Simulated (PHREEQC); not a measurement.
Part of a PHREEQC output (ion-association model, phreeqc.dat) (species under 1e-09 mol/kgw left out):

```
Initial solution 1.

-----------------------------Solution composition------------------------------

	Elements           Molality       Moles

	C(4)              1.636e-02   1.636e-02  Equilibrium with CO2(g)
	F                 1.191e-01   1.191e-01
	Na                9.100e-03   9.100e-03

----------------------------Description of solution----------------------------

                                       pH  =   2.382      Charge balance
                                       pe  =   4.000
    Specific Conductance (µS/cm,  60°C)  = 4538
                        Density (g/cm³)  =   0.98446
                               Volume (L)  =   1.01914
                        Activity of water  =   0.998
                 Ionic strength (mol/kgw)  =   1.369e-02
                       Mass of water (kg)  =   1.000e+00
                 Total alkalinity (eq/kg)  =  -1.100e-01
                       Total CO2 (mol/kg)  =   1.636e-02
                       Temperature (°C)  =  60.00
                  Electrical balance (eq)  =  -9.522e-15
 Percent error, 100*(Cat-|An|)/(Cat+|An|)  =  -0.00
                               Iterations  =  11
                                  Total H  = 1.111224e+02
                                  Total O  = 5.553893e+01

----------------------------Distribution of species----------------------------

                                               Log       Log       Log    mole V
   Species          Molality    Activity  Molality  Activity     Gamma  cm³/mol

   H+              4.631e-03   4.154e-03    -2.334    -2.382    -0.047      0.00
   H2O             5.551e+01   9.975e-01     1.744    -0.001     0.000     18.32
C(4)          1.636e-02
   CO2             1.633e-02   1.638e-02    -1.787    -1.786     0.001     36.19
   (CO2)2          1.265e-05   1.269e-05    -4.898    -4.896     0.001     72.38
   HCO3-           2.276e-06   2.016e-06    -5.643    -5.696    -0.053     25.91
   NaHCO3          7.575e-09   7.599e-09    -8.121    -8.119     0.001      1.80
F             1.191e-01
   HF              1.012e-01   1.015e-01    -0.995    -0.994     0.001     13.56
   F-              9.477e-03   8.327e-03    -2.023    -2.080    -0.056     -1.68
   HF2-            4.214e-03   3.714e-03    -2.375    -2.430    -0.055     22.72
   NaF             3.823e-05   3.835e-05    -4.418    -4.416     0.001      8.15
Na            9.100e-03
   Na+             9.062e-03   8.003e-03    -2.043    -2.097    -0.054     -0.16
   NaF             3.823e-05   3.835e-05    -4.418    -4.416     0.001      8.15
   NaHCO3          7.575e-09   7.599e-09    -8.121    -8.119     0.001      1.80

------------------------------Saturation indices-------------------------------

  Phase               SI** log IAP   log K(333 K,   1 atm)

  CO2(g)           -0.00     -1.79   -1.78  CO2	 Pressure   1.0 atm, phi 0.996
  H2(g)           -12.91    -16.05   -3.14  H2
  H2O(g)           -0.71     -0.00    0.71  H2O
  O2(g)           -47.11    -50.18   -3.06  O2

**For a gas, SI = log10(fugacity). Fugacity = pressure * phi / 1 atm.
  For ideal gases, phi = 1.
```

Problem. What share of the F does its main species hold, and what mean charge does dissolved F carry?

Solution. HF holds 85 % of the F; over all its species the charge per F is -0.11.

This is a speciation only: nothing precipitates in the calculation. Constants without temperature data keep their 25 °C values here. Rows of some solids may be left out of the saturation table. The pe isn't typed and stays at its default of 4, so the indices of metals, sulfur and redox gases mean little. The printed conductance leaves out ions that have no diffusion coefficient in the database. Solids whose constants lack an enthalpy keep their 25 °C log K in the table.
